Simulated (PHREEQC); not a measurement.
Solution (20 °C): 0.062 mol/kgw NH4HS and 0.0021 mol/kgw MnCl2. Closed to the air; pH follows from the charge balance.

Model: ion-association model, wateq4f.dat, run in PHREEQC.

Task: Give the saturation index SI = log(IAP/K) of Pyrochroite (Mn(OH)2), MnS(Green) (MnS), before anything precipitates. Which could form?

Result: Pyrochroite -1.83; MnS(Green) -0.03. All of them are undersaturated. (pH 8.20.)

A positive SI says that a solid can form, not how fast.
